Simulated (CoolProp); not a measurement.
The fluid at 470.78 K and 10.7 MPa (stagnation) flows isentropically through a choked orifice. The same conditions are run with several fluids, on thermodynamics alone (safety and materials aside).

The numbers come from the reference Helmholtz-energy equation of state of each fluid (hydrogen chloride: Thol 2018; R1123: Akasaka 2020; R125: Lemmon 2005; isobutene: Lemmon 2005; R410A: Lemmon 2003) in CoolProp. Blends and air are pseudo-pure fits.

```tsv
fluid	throat to inlet pressure ratio	mass flux (kg/(m² s))	throat temperature (K)
hydrogen chloride	0.524	24400	389.0
R1123	0.592	34300	438.9
R125	0.604	41900	446.5
isobutene	0.591	42500	450.2
R410A	0.590	33000	435.0
```
